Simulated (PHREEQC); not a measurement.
Part of a PHREEQC output (ion-association model, phreeqc.dat) (species under 1e-09 mol/kgw left out):

```
Initial solution 1.

-----------------------------Solution composition------------------------------

	Elements           Molality       Moles

	Cl                6.700e-05   6.700e-05
	F                 1.500e-03   1.500e-03
	Li                6.700e-05   6.700e-05
	Na                6.000e-01   6.000e-01
	S(6)              3.000e-01   3.000e-01

----------------------------Description of solution----------------------------

                                       pH  =   3.664      Charge balance
                                       pe  =   4.000
    Specific Conductance (µS/cm,  25°C)  = 33352
                        Density (g/cm³)  =   1.03397
                               Volume (L)  =   1.00839
                        Activity of water  =   0.986
                 Ionic strength (mol/kgw)  =   7.052e-01
                       Mass of water (kg)  =   1.000e+00
                 Total alkalinity (eq/kg)  =  -1.500e-03
                       Temperature (°C)  =  25.00
                  Electrical balance (eq)  =  -3.506e-12
 Percent error, 100*(Cat-|An|)/(Cat+|An|)  =  -0.00
                               Iterations  =   7
                                  Total H  = 1.110139e+02
                                  Total O  = 5.670622e+01

----------------------------Distribution of species----------------------------

                                               Log       Log       Log    mole V
   Species          Molality    Activity  Molality  Activity     Gamma  cm³/mol

   H+              2.880e-04   2.170e-04    -3.541    -3.664    -0.123      0.00
   H2O             5.551e+01   9.863e-01     1.744    -0.006     0.000     18.07
Cl            6.700e-05
   Cl-             6.700e-05   4.208e-05    -4.174    -4.376    -0.202     18.81
F             1.500e-03
   F-              1.176e-03   7.118e-04    -2.930    -3.148    -0.218     -0.56
   HF              1.969e-04   2.316e-04    -3.706    -3.635     0.071     12.50
   NaF             1.258e-04   1.480e-04    -3.900    -3.830     0.071      7.26
   HF2-            8.434e-07   6.326e-07    -6.074    -6.199    -0.125     22.82
Li            6.700e-05
   Li+             5.754e-05   3.969e-05    -4.240    -4.401    -0.161     -0.69
   LiSO4-          9.456e-06   6.248e-06    -5.024    -5.204    -0.180     (0)
Na            6.000e-01
   Na+             5.029e-01   3.612e-01    -0.299    -0.442    -0.144     -0.48
   NaSO4-          9.701e-02   6.528e-02    -1.013    -1.185    -0.172     21.39
   NaF             1.258e-04   1.480e-04    -3.900    -3.830     0.071      7.26
S(6)          3.000e-01
   SO4-2           2.020e-01   3.606e-02    -0.695    -1.443    -0.748     17.56
   NaSO4-          9.701e-02   6.528e-02    -1.013    -1.185    -0.172     21.39
   HSO4-           1.014e-03   7.607e-04    -2.994    -3.119    -0.125     40.98
   LiSO4-          9.456e-06   6.248e-06    -5.024    -5.204    -0.180     (0)

------------------------------Saturation indices-------------------------------

  Phase               SI** log IAP   log K(298 K,   1 atm)

  H2(g)           -15.38    -18.48   -3.10  H2
  H2O(g)           -1.51     -0.01    1.50  H2O
  Halite           -6.39     -4.82    1.57  NaCl
  O2(g)           -52.55    -55.44   -2.89  O2

**For a gas, SI = log10(fugacity). Fugacity = pressure * phi / 1 atm.
  For ideal gases, phi = 1.
```

Task: What share of the Li does its main species hold, and what mean charge does dissolved Li carry?

Result: Li+ holds 86 % of the Li; over all its species the charge per Li is 0.72.

Precipitation was switched off in this run. Caution: at this ionic strength the ion-association model is outside its range; a Pitzer model would be the better tool where its parameters exist. Rows of some solids may be left out of the saturation table. The pe isn't typed and stays at its default of 4, so the indices of metals, sulfur and redox gases mean little.
